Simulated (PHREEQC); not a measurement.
## Acid mine or pickling water

A made-up water analysis in mg/kgw, 25 °C, pH 3.4, pe 11.2: Na 11.5; K 54; Ca 283; Mg 68.4; Cl 111; S(6) as SO4 1040; Si as SiO2 0.952; Pb 120; Mn(2) 20.2.

Valence states are taken as typed.

Computed with PHREEQC (ion-association model, phreeqc.dat).

Question: Give the saturation index SI = log(IAP/K) of SiO2(a) (SiO2), Gypsum (CaSO4:2H2O), Pb(OH)2 (Pb(OH)2), Anglesite (PbSO4), Quartz (SiO2), before anything precipitates. Which could form?

Answer: SiO2(a) -2.08; Gypsum -0.40; Pb(OH)2 -5.22; Anglesite +1.50; Quartz -0.82. Supersaturated: Anglesite. (pH 3.40.)
